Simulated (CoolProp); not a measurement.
CHF3 (R23) at 298.15 K and 11.6 MPa flows at 0.99 m/s in a round tube of 20 mm bore and 0.25 µm roughness, fully developed (64/Re and Nu = 3.66 if laminar; Colebrook and Gnielinski if turbulent). Each further row changes one setting.

Model: reference Helmholtz-energy equation of state, Penoncello 2003, in CoolProp.

```
case               Reynolds number  Darcy friction factor  pressure drop (Pa/m)  heat-transfer coefficient (W/(m² K))  mass flow (kg/h)
-----------------  ---------------  ---------------------  --------------------  ------------------------------------  ----------------
as stated                   227000                 0.0154                   376                                  2410              1120
velocity 1.98 m/s           453000             (withheld)                  1330                            (withheld)              2240
diameter 40 mm              453000                 0.0135            (withheld)                            (withheld)        (withheld)
```

**Question.** What belongs in the gaps?

**Answer.** 
- velocity 1.98 m/s, Darcy friction factor: 0.0136
- velocity 1.98 m/s, heat-transfer coefficient (W/(m² K)): 4310
- diameter 40 mm, pressure drop (Pa/m): 165
- diameter 40 mm, heat-transfer coefficient (W/(m² K)): 2150
- diameter 40 mm, mass flow (kg/h): 4470

Viscosity comes from a separate model (Shan 2000). Thermal conductivity comes from a separate model (Shan 2000).
